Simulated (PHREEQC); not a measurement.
NaOH is added in steps, without added water, to 1 kg of water holding 16 mmol/kgw HF, 3.4 mmol/kgw (CH3)4NF, 0.23 mmol/kgw H4SiO4 and 88 mmol/kgw H2SO4, at 25 °C. Oxygen alone is held at its pressure in air (log pO2 = -0.68). The system is closed to CO2. Only these solids could form: SiO2(a), Mirabilite.

Base run: PHREEQC, ion-association model, wateq4f.dat. Each further column changes one thing. The table gives pH.

```csv
NaOH added (mol),base,temperature from 25 to 70 °C,temperature from 25 to 55 °C,diluted 100-fold with water,no solid may form
0,1.07,1.12,1.11,2.80,1.07
0.021,1.15,1.22,1.20,12.22,1.15
0.042,1.25,1.34,1.31,12.52,1.25
0.063,1.35,1.49,1.44,12.69,1.35
0.084,1.48,1.66,1.59,12.80,1.48
0.105,1.63,1.86,1.77,12.89,1.63
0.126,1.83,2.10,2.00,12.97,1.83
0.147,2.10,2.41,2.29,13.03,2.10
0.168,2.58,2.92,2.79,13.08,2.58
0.189,3.99,4.29,4.21,13.13,3.99
0.21,12.08,10.88,11.23,13.17,12.08
```

(CH3)4N+ isn't in the database: it is added as a free cation with an ion size of 4 Å. wateq4f.dat counts part of the HF as a dimer, H2F2, which phreeqc.dat doesn't know; its constant is uncertain. SiF6-2 is the database's only silicon fluoride. Away from 25 °C the constants follow the database's enthalpies or fits; those with neither stay at their 25 °C values.
